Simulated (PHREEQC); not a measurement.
PHREEQC input (ion-association model, wateq4f.dat):

```
SOLUTION 1
  temp 25
  units mol/kgw
  pH 7 charge
  N(5) 0.18
  Cl 0.014336
  Ni 0.0071
  Mg 6.8e-05
END
```

Output (species under 1e-12 mol/kgw left out):

```
Initial solution 1.

-----------------------------Solution composition------------------------------

	Elements           Molality       Moles

	Cl                1.434e-02   1.434e-02
	Mg                6.800e-05   6.800e-05
	N(5)              1.800e-01   1.800e-01
	Ni                7.100e-03   7.100e-03

----------------------------Description of solution----------------------------

                                       pH  =   0.843      Charge balance
                                       pe  =   4.000
                        Activity of water  =   0.994
                 Ionic strength (mol/kgw)  =   2.013e-01
                       Mass of water (kg)  =   1.000e+00
                 Total alkalinity (eq/kg)  =  -1.800e-01
                       Temperature (°C)  =  25.00
                  Electrical balance (eq)  =   9.159e-12
 Percent error, 100*(Cat-|An|)/(Cat+|An|)  =   0.00
                               Iterations  =   7
                                  Total H  = 1.111924e+02
                                  Total O  = 5.604622e+01

----------------------------Distribution of species----------------------------

                                               Log       Log       Log    mole V
   Species          Molality    Activity  Molality  Activity     Gamma  cm³/mol

   H+              1.800e-01   1.435e-01    -0.745    -0.843    -0.098      0.00
   H2O             5.551e+01   9.935e-01     1.744    -0.003     0.000     18.07
Cl            1.434e-02
   Cl-             1.426e-02   1.014e-02    -1.846    -1.994    -0.148     (0)
   NiCl+           7.433e-05   5.546e-05    -4.129    -4.256    -0.127     (0)
   NiCl2           1.950e-06   2.042e-06    -5.710    -5.690     0.020     (0)
Mg            6.800e-05
   Mg+2            6.800e-05   2.329e-05    -4.167    -4.633    -0.465     (0)
N(5)          1.800e-01
   NO3-            1.800e-01   1.249e-01    -0.745    -0.903    -0.159     (0)
Ni            7.100e-03
   Ni+2            7.024e-03   2.177e-03    -2.153    -2.662    -0.509     (0)
   NiCl+           7.433e-05   5.546e-05    -4.129    -4.256    -0.127     (0)
   NiCl2           1.950e-06   2.042e-06    -5.710    -5.690     0.020     (0)
   NiOH+           2.788e-12   2.081e-12   -11.555   -11.682    -0.127     (0)

------------------------------Saturation indices-------------------------------

  Phase               SI** log IAP   log K(298 K,   1 atm)

  Brucite         -19.79     -2.95   16.84  Mg(OH)2
  Bunsenite       -13.43     -0.98   12.45  NiO
  H2(g)            -9.69    -12.84   -3.15  H2
  H2O(g)           -1.51     -0.00    1.51  H2O
  Ni(OH)2         -11.78     -0.98   10.80  Ni(OH)2
  O2(g)           -63.82    -66.71   -2.89  O2

**For a gas, SI = log10(fugacity). Fugacity = pressure * phi / 1 atm.
  For ideal gases, phi = 1.
```

No solid was allowed to form. Complexes and solids missing from the database can't appear. Rows of some solids may be left out of the saturation table. The pe isn't typed and stays at its default of 4, so the indices of metals, sulfur and redox gases mean little.
